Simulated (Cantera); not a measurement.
An isothermal, constant-pressure homogeneous reactor starts with C₂H₄ : O₂ : N₂ = 0.027 : 0.0036 : 1 (molar parts), at 1350 K and 9.87 atm. Integrator tolerance rtol = 1e-08.

Model: GRI-Mech 3.0 (53 species, 325 reactions), integrated in Cantera. GRI-Mech 3.0 was tuned for natural gas; its chemistry of ethylene as a main component is partial and can be far from experiment. GRI-Mech 3.0 stops at C3 and has no aromatics, soot or wall deposition, so with more carbon than oxygen in the feed, carbon stays in small species such as C2H2 where larger ones or solid carbon would form.

What does this change do: pressure from 9.87 atm to 0.740 atm?


```tsv
quantity	before	after
x(C₂H₄) at 30.0 s	0.00285 (gas-phase equilibrium 0.00106)	0.000562 (gas-phase equilibrium 0.000172)
x(O₂) at 30.0 s	<1e-12 (gas-phase equilibrium <1e-12)	<1e-12 (gas-phase equilibrium <1e-12)
x(CH₃) at 30.0 s	1.18e-6 (gas-phase equilibrium 8.46e-7)	7.34e-7 (gas-phase equilibrium 4.27e-7)
x(NO) at 30.0 s	<1e-12 (gas-phase equilibrium <1e-12)	1.05e-9 (gas-phase equilibrium <1e-12)
x(CH₂) at 30.0 s	7.63e-12 (gas-phase equilibrium 3.28e-12)	1.52e-11 (gas-phase equilibrium 4.82e-12)
```
